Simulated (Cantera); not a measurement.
Charge: 1 mol C2H4, 0.035 mol O2, 5.5 mol N2, held at 1 atm.

Method: chemical equilibrium by Gibbs-energy minimisation in Cantera with the NASA 1993 tables (ideal gas, pure condensed phases). Candidate condensed phases: C, C6H6, C7H8, C8H18, H2O; 169 gas species. Ions and electrons are included (thermal ionisation). Equilibrium is a limit: real reactors are often held back by kinetics, nucleation or transport.

Task: At 4227 °C, list the 5 most abundant gas species with their mole fractions, and the condensed phases.

Result: N2 0.480, H 0.345, CN 0.0614, C 0.0580, C2 0.0117. Condensed: gas only.
